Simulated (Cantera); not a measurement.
Input (Python, Cantera) and output of one run.

```python
import numpy as np
import cantera as ct

gas_names = """
    C CCL CCLF3 CCL2 CCL2F2 CCL3 CCL3F CCL4 CF CF2 CF3 CF4 CH CHCL CHCLF2 CHCL2F CHCL3 CHF3 CH2 CH2CLF
    CH2CL2 CH2F2 CH3 CH3CL CH3F CH4 C2 C2CL2 C2CL4 C2CL6 C2F2 C2F4 C2H C2HCL C2HF C2H2,acetylene
    C2H2,vinylidene C2H3,vinyl C2H4 C2H5 C2H6 C3 C3H3,propargyl C3H4,allene C3H4,propyne C3H4,cyclo-
    C3H5,allyl C3H6,propylene C3H6,cyclo- C3H7,n-propyl C3H7,i-propyl C3H8 C4 C4H2 C4H4,1,3-cyclo-
    C4H6,butadiene C4H6,2-butyne C4H6,cyclo- C4H8,1-butene C4H8,cis2-buten C4H8,tr2-butene
    C4H8,isobutene C4H8,cyclo- C4H9,n-butyl C4H9,i-butyl C4H9,s-butyl C4H9,t-butyl C4H10,isobutane
    C4H10,n-butane C5 C5H6,1,3cyclo- C5H8,cyclo- C5H10,1-pentene C5H10,cyclo- C5H11,pentyl
    C5H11,t-pentyl C5H12,n-pentane C5H12,i-pentane CH3C(CH3)2CH3 C6H2 C6H5,phenyl C6H6 C6H10,cyclo-
    C6H12,1-hexene C6H12,cyclo- C6H13,n-hexyl C7H7,benzyl C7H8 C7H14,1-heptene C7H15,n-heptyl
    C7H16,n-heptane C8H8,styrene C8H10,ethylbenz C8H16,1-octene C8H17,n-octyl C8H18,isooctane
    C8H18,n-octane C9H19,n-nonyl C10H8,naphthale C10H21,n-decyl C12H9,o-bipheny C12H10,bipheny CL CLF
    CLF3 CL2 F F2 H HCL HF H2 H2F2 H3F3 H4F4 H5F5 H6F6 H7F7
""".split()
cond_names = """
    C(gr) C6H6(L) C7H8(L) C8H18(L),n-octa
""".split()


def load(file, names, dense=False):
    # The tables refer to 1 bar. Condensed volumes are neglected.
    table = {s.name: s for s in ct.Species.list_from_file(file)}
    out = []
    for n in names:
        d = dict(table[n].input_data)
        d["thermo"] = dict(d["thermo"], **{"reference-pressure": 1e5})
        if dense:
            d["equation-of-state"] = {"model": "constant-volume", "density": "1e6 g/cm^3"}
        out.append(ct.Species.from_dict(d))
    return out


gas = ct.Solution(thermo="ideal-gas", species=load("nasa_gas.yaml", gas_names))
cond = {s.name: ct.Solution(thermo="fixed-stoichiometry", species=[s], name=s.name)
        for s in load("nasa_condensed.yaml", cond_names, dense=True)}
atoms = {
    'CH2F2': {'C': 1, 'H': 2, 'F': 2},
    'HCl': {'H': 1, 'CL': 1},
    'H2': {'H': 2},
}
top_T = {'C(gr)': 4500}  # K; cautious upper limits of use, not melting points


def equilibrate(T, P, feed):
    n = {}
    for name, mol in feed.items():
        for a, k in atoms[name].items():
            n[a] = n.get(a, 0.0) + k * mol
    gas.TPX = T, P, n
    mass = sum(n.values()) * gas.mean_molecular_weight
    gas.equilibrate("TP")
    valid = [c for c in cond.values() if c.min_temp <= T <= top_T.get(c.name, c.max_temp)]
    mix = ct.Mixture([(gas, mass / gas.mean_molecular_weight)] + [(c, 0.0) for c in valid])
    mix.T, mix.P = T, P
    mix.equilibrate("TP", solver="vcs", rtol=1e-11, max_steps=5000)
    return mix


results = []
feed = {'CH2F2': 1, 'HCl': 2, 'H2': 0.55}  # mol
T = 1850  # K
P = 13332.2  # Pa
mix = equilibrate(T, P, feed)
results.append((T, P, feed, dict(zip(mix.species_names, mix.species_moles))))
print(gas.report(threshold=0.001))
for i in range(1, mix.n_phases):
    print(f"{mix.phase(i).name:16s} {mix.phase_moles(i):12.5e} mol")
```

Result:

```
       temperature   1850 K
          pressure   13332 Pa
           density   0.021703 kg/m^3
  mean mol. weight   25.04 kg/kmol
   phase of matter   gas

                          1 kg             1 kmol
                     ---------------   ---------------
          enthalpy       -4.4419e+06       -1.1123e+08  J
   internal energy       -5.0562e+06       -1.2661e+08  J
           entropy             10182        2.5496e+05  J/K
    Gibbs function       -2.3279e+07       -5.8289e+08  J
 heat capacity c_p            1367.4             34240  J/K
 heat capacity c_v            1035.4             25926  J/K

                      mass frac. Y      mole frac. X     chem. pot. / RT
                     ---------------   ---------------   ---------------
                CL         0.0019959         0.0014098           -23.219
               HCL           0.63733           0.43772           -34.899
                HF           0.35086           0.43914            -44.97
                H2         0.0097563           0.12118            -23.36
     [ +114 minor]        6.0756e-05        0.00054933

C(gr)             9.99702e-01 mol
```

Cantera equilibrium calculation (NASA polynomials, part measured and part estimated; ideal gas, pure solids and liquids).
